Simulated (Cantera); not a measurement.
# Stirred combustor or abatement burner

A perfectly stirred reactor is fed with 8.64 % CH4, 19.2 % O2, 72.2 % N2, at 450000 Pa; it is adiabatic with a 725 K inlet, and is followed from long to short residence time, starting on the burning branch (τ in s: 0.08, 0.037, 0.017, 0.0079, 0.0037, 0.0017, 0.00079, 0.00037, 0.00017, 7.9e-05).

Computed with Cantera and GRI-Mech 3.0 (53 species, 325 reactions).

| τ (s) | T (K) | x CH4 | x O2 | x H2O2 | x CH2O | x HCN |
|---|---|---|---|---|---|---|
| 0.080 | 2406 | 6.20e-7 | 0.0192 | 2.81e-7 | 1.16e-7 | 1.19e-7 |
| 0.037 | 2407 | 1.32e-6 | 0.0195 | 2.85e-7 | 2.48e-7 | 2.17e-7 |
| 0.017 | 2407 | 2.78e-6 | 0.0201 | 2.90e-7 | 5.28e-7 | 3.53e-7 |
| 0.0079 | 2404 | 5.73e-6 | 0.0207 | 2.98e-7 | 1.09e-6 | 5.08e-7 |
| 0.0037 | 2398 | 1.14e-5 | 0.0215 | 3.07e-7 | 2.19e-6 | 6.65e-7 |
| 0.0017 | 2384 | 2.25e-5 | 0.0224 | 3.23e-7 | 4.29e-6 | 8.31e-7 |
| 0.00079 | 2360 | 4.18e-5 | 0.0238 | 3.52e-7 | 7.87e-6 | 1.01e-6 |
| 0.00037 | 2324 | 7.50e-5 | 0.0256 | 4.03e-7 | 1.37e-5 | 1.22e-6 |
| 0.00017 | 2274 | 0.000136 | 0.0281 | 4.87e-7 | 2.37e-5 | 1.49e-6 |
| 7.9e-5 | 2212 | 0.000253 | 0.0312 | 6.07e-7 | 4.11e-5 | 1.87e-6 |
x: mole fraction; the columns are a selection and need not sum to one.
